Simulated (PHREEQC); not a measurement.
Part of a PHREEQC output (ion-association model, phreeqc.dat) (species under 1e-09 mol/kgw left out):

```
Initial solution 1.

-----------------------------Solution composition------------------------------

	Elements           Molality       Moles

	B                 7.600e-02   7.600e-02
	Cl                6.400e-05   6.400e-05
	F                 1.590e-02   1.590e-02
	N(-3)             4.000e-03   4.000e-03
	Si                2.000e-03   2.000e-03

----------------------------Description of solution----------------------------

                                       pH  =   2.960      Charge balance
                                       pe  =   4.000
    Specific Conductance (µS/cm,  25°C)  = 708
                        Density (g/cm³)  =   0.99914
                               Volume (L)  =   1.00597
                        Activity of water  =   0.999
                 Ionic strength (mol/kgw)  =   5.365e-03
                       Mass of water (kg)  =   1.000e+00
                 Total alkalinity (eq/kg)  =  -1.196e-02
                       Temperature (°C)  =  25.00
                  Electrical balance (eq)  =  -1.515e-13
 Percent error, 100*(Cat-|An|)/(Cat+|An|)  =  -0.00
                               Iterations  =   7
                                  Total H  = 1.112567e+02
                                  Total O  = 5.573237e+01

----------------------------Distribution of species----------------------------

                                               Log       Log       Log    mole V
   Species          Molality    Activity  Molality  Activity     Gamma  cm³/mol

   H+              1.176e-03   1.096e-03    -2.929    -2.960    -0.031      0.00
   H2O             5.551e+01   9.986e-01     1.744    -0.001     0.000     18.07
B             7.600e-02
   H3BO3           7.189e-02   7.197e-02    -1.143    -1.143     0.001     39.23
   BF4-            2.090e-03   1.932e-03    -2.680    -2.714    -0.034     (0)
   BF2(OH)2-       1.190e-03   1.100e-03    -2.925    -2.959    -0.034     (0)
   BF3OH-          8.179e-04   7.564e-04    -3.087    -3.121    -0.034     (0)
   BF(OH)3-        1.770e-05   1.637e-05    -4.752    -4.786    -0.034     (0)
   H2BO3-          4.087e-08   3.779e-08    -7.389    -7.423    -0.034     (0)
Cl            6.400e-05
   Cl-             6.400e-05   5.914e-05    -4.194    -4.228    -0.034     18.11
F             1.590e-02
   BF4-            2.090e-03   1.932e-03    -2.680    -2.714    -0.034     (0)
   BF2(OH)2-       1.190e-03   1.100e-03    -2.925    -2.959    -0.034     (0)
   HF              9.380e-04   9.391e-04    -3.028    -3.027     0.001     12.50
   BF3OH-          8.179e-04   7.564e-04    -3.087    -3.121    -0.034     (0)
   F-              6.185e-04   5.713e-04    -3.209    -3.243    -0.034     -1.28
   SiF6-2          1.884e-04   1.386e-04    -3.725    -3.858    -0.133     42.73
   BF(OH)3-        1.770e-05   1.637e-05    -4.752    -4.786    -0.034     (0)
   HF2-            2.226e-06   2.059e-06    -5.652    -5.686    -0.034     22.10
N(-3)         4.000e-03
   NH4+            4.000e-03   3.688e-03    -2.398    -2.433    -0.035     18.00
   NH3             1.915e-09   1.918e-09    -8.718    -8.717     0.001     24.42
Si            2.000e-03
   H4SiO4          1.812e-03   1.814e-03    -2.742    -2.741     0.001     52.08
   SiF6-2          1.884e-04   1.386e-04    -3.725    -3.858    -0.133     42.73

------------------------------Saturation indices-------------------------------

  Phase               SI** log IAP   log K(298 K,   1 atm)

  Chalcedony        0.81     -2.74   -3.55  SiO2
  H2(g)           -13.97    -17.07   -3.10  H2
  H2O(g)           -1.50     -0.00    1.50  H2O
  NH3(g)          -10.51     -8.72    1.80  NH3
  O2(g)           -55.35    -58.24   -2.89  O2
  Quartz            1.24     -2.74   -3.98  SiO2
  SiO2(a)          -0.03     -2.74   -2.71  SiO2

**For a gas, SI = log10(fugacity). Fugacity = pressure * phi / 1 atm.
  For ideal gases, phi = 1.
```

Task: What share of the B does its main species hold, and what mean charge does dissolved B carry?

Result: H3BO3 holds 95 % of the B; over all its species the charge per B is -0.05.

This is a speciation only: nothing precipitates in the calculation. Saturation is exceeded, for instance for Quartz (slow to form), Chalcedony (slow to form); the values hold only as long as no solid forms. SiF6-2 is the database's only silicon fluoride. Real BF4- forms and hydrolyses slowly; the run takes it at equilibrium. Rows of some solids may be left out of the saturation table. The pe isn't typed and stays at its default of 4, so the indices of metals, sulfur and redox gases mean little. The printed conductance leaves out ions that have no diffusion coefficient in the database.
